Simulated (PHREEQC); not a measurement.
Consider water at 85 °C and 10 atm with 0.011 mol/kgw H3PO4, 0.014 mol/kgw HF and 1.5e-06 mol/kgw H4SiO4. Closed to the air; pH follows from the charge balance.

All values are PHREEQC results (ion-association model, phreeqc.dat), not measurements.

### Question
Give the saturation index SI = log(IAP/K) of Quartz (SiO2), Chalcedony (SiO2), before anything precipitates. Which could form?

### Answer
Quartz -2.70; Chalcedony -2.98. All of them are undersaturated. (pH 2.29.)

Away from 25 °C the constants follow the database's enthalpies or fits; those with neither stay at their 25 °C values. SiF6-2 is the database's only silicon fluoride.

A positive SI says that a solid can form, not how fast.
